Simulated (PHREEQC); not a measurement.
PHREEQC input (ion-association model, wateq4f.dat):

```
SOLUTION 1
  temp 83
  units mmol/kgw
  pH 7 charge
  Cl 2
  Cu(2) 1
  S(6) 0.36
  B 36
END
```

Output:

```
Initial solution 1.

-----------------------------Solution composition------------------------------

	Elements           Molality       Moles

	B                 3.600e-02   3.600e-02
	Cl                2.000e-03   2.000e-03
	Cu(2)             1.000e-03   1.000e-03
	S(6)              3.600e-04   3.600e-04

----------------------------Description of solution----------------------------

                                       pH  =   3.208      Charge balance
                                       pe  =   4.000
                        Activity of water  =   0.999
                 Ionic strength (mol/kgw)  =   3.732e-03
                       Mass of water (kg)  =   1.000e+00
                 Total alkalinity (eq/kg)  =  -7.200e-04
                       Temperature (°C)  =  83.00
                  Electrical balance (eq)  =   3.342e-11
 Percent error, 100*(Cat-|An|)/(Cat+|An|)  =   0.00
                               Iterations  =   9
                                  Total H  = 1.111212e+02
                                  Total O  = 5.561566e+01

----------------------------Distribution of species----------------------------

                                               Log       Log       Log    mole V
   Species          Molality    Activity  Molality  Activity     Gamma  cm³/mol

   H+              6.631e-04   6.194e-04    -3.178    -3.208    -0.030      0.00
   OH-             4.840e-10   4.488e-10    -9.315    -9.348    -0.033     (0)
   H2O             5.551e+01   9.993e-01     1.744    -0.000     0.000     18.58
B             3.600e-02
   H3BO3           3.600e-02   3.603e-02    -1.444    -1.443     0.000     (0)
   H2BO3-          8.770e-08   8.120e-08    -7.057    -7.090    -0.033     (0)
Cl            2.000e-03
   Cl-             1.961e-03   1.818e-03    -2.708    -2.740    -0.033     (0)
   CuCl+           3.929e-05   3.646e-05    -4.406    -4.438    -0.032     (0)
   CuCl2           6.013e-08   6.018e-08    -7.221    -7.221     0.000     (0)
   CuCl3-          9.891e-13   9.178e-13   -12.005   -12.037    -0.032     (0)
   CuCl4-2         3.452e-17   2.574e-17   -16.462   -16.589    -0.127     (0)
Cu(2)         1.000e-03
   Cu+2            9.218e-04   6.912e-04    -3.035    -3.160    -0.125     (0)
   CuCl+           3.929e-05   3.646e-05    -4.406    -4.438    -0.032     (0)
   CuSO4           3.883e-05   3.886e-05    -4.411    -4.410     0.000     (0)
   CuCl2           6.013e-08   6.018e-08    -7.221    -7.221     0.000     (0)
   CuOH+           1.202e-08   1.115e-08    -7.920    -7.953    -0.032     (0)
   Cu2(OH)2+2      9.105e-09   6.751e-09    -8.041    -8.171    -0.130     (0)
   Cu(OH)2         3.756e-11   3.759e-11   -10.425   -10.425     0.000     (0)
   CuCl3-          9.891e-13   9.178e-13   -12.005   -12.037    -0.032     (0)
   CuCl4-2         3.452e-17   2.574e-17   -16.462   -16.589    -0.127     (0)
   Cu(OH)3-        3.939e-21   3.655e-21   -20.405   -20.437    -0.032     (0)
   Cu(OH)4-2       1.587e-30   1.177e-30   -29.799   -29.929    -0.130     (0)
H(0)          3.346e-18
   H2              1.673e-18   1.675e-18   -17.776   -17.776     0.000     (0)
O(0)          0.000e+00
   O2              0.000e+00   0.000e+00   -41.159   -41.159     0.000     (0)
S(6)          3.600e-04
   SO4-2           2.641e-04   1.969e-04    -3.578    -3.706    -0.128     (0)
   HSO4-           5.703e-05   5.297e-05    -4.244    -4.276    -0.032     (0)
   CuSO4           3.883e-05   3.886e-05    -4.411    -4.410     0.000     (0)

------------------------------Saturation indices-------------------------------

  Phase               SI** log IAP   log K(356 K,   1 atm)

  Antlerite        -8.65     -0.36    8.29  Cu3(OH)4SO4
  Atacamite        -4.55      0.56    5.11  Cu2(OH)3Cl
  Brochantite     -12.44      2.90   15.34  Cu4(OH)6SO4
  Chalcanthite     -4.40     -6.87   -2.47  CuSO4:5H2O
  Cu(OH)2          -3.56      3.26    6.82  Cu(OH)2
  CuOCuSO4        -10.89     -3.61    7.28  CuO:CuSO4
  CuSO4            -7.71     -6.87    0.84  CuSO4
  H2(g)           -14.42    -17.78   -3.36  H2
  H2O(g)           -0.25     -0.00    0.25  H2O
  Langite          -9.16      2.90   12.06  Cu4(OH)6SO4:H2O
  Melanothallite  -10.90     -8.64    2.26  CuCl2
  O2(g)           -38.05    -41.16   -3.11  O2
  Tenorite         -2.55      3.26    5.80  CuO

**For a gas, SI = log10(fugacity). Fugacity = pressure * phi / 1 atm.
  For ideal gases, phi = 1.
```

Precipitation was switched off in this run. Constants without temperature data keep their 25 °C values here. Rows of some solids may be left out of the saturation table. The pe isn't typed and stays at its default of 4, so the indices of metals, sulfur and redox gases mean little. Solids whose constants lack an enthalpy keep their 25 °C log K in the table.
